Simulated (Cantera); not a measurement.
Source: NASA polynomial tables (part measured, part estimated), evaluated in Cantera. Values are per mole of reaction as written; species without (g) are pure solids or liquids, kept so even where they would boil at 1 bar.

Problem. Between 575 and 925 K, where is each reaction favourable under standard conditions?
- 2 Li3N + 3 H2(g) ⇌ 2 NH3(g) + 6 Li
- Li3N ⇌ N(g) + 3 Li(g)

Solution. 
- 2 Li3N + 3 H2(g) ⇌ 2 NH3(g) + 6 Li: ΔG° is 210 kJ at 575 K and 189 kJ at 925 K; it stays positive (K < 1). ΔH° is 231 kJ and ΔS° 45 J/K at 925 K.
- Li3N ⇌ N(g) + 3 Li(g): ΔG° is 824 kJ at 575 K and 650 kJ at 925 K; it stays positive (K < 1). ΔH° is 1100 kJ and ΔS° 486 J/K at 925 K.
